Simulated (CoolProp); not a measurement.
A single-stage vapour-compression cycle with R1234ze(E): evaporating at 227.15 K (dew point), condensing at 271.15 K (bubble point), superheat 5 K, subcooling 0 K, compressor efficiency 0.65, no pressure losses. Each further row changes one setting.

Computed with CoolProp (reference Helmholtz-energy equation of state, Thol 2016).

```csv
case,cooling COP,pressure ratio,discharge temperature (K),refrigerating effect (kJ/kg),volumetric capacity (kJ/m³)
as stated,2.80,7.62,303.8,158,250
evaporating temperature 232.15 K,…,5.77,299.5,162,…
condensing temperature 266.15 K,3.24,…,…,165,261
subcooling 5 K,2.92,7.62,303.8,165,261
superheat 15 K,2.81,7.62,315.0,…,251
compressor efficiency 0.55,…,7.62,315.0,158,250
```

Question: Fill in the missing entries.

Answer: 
- evaporating temperature 232.15 K, cooling COP: 3.30
- evaporating temperature 232.15 K, volumetric capacity (kJ/m³): 332
- condensing temperature 266.15 K, pressure ratio: 6.29
- condensing temperature 266.15 K, discharge temperature (K): 296.8
- superheat 15 K, refrigerating effect (kJ/kg): 166
- compressor efficiency 0.55, cooling COP: 2.37
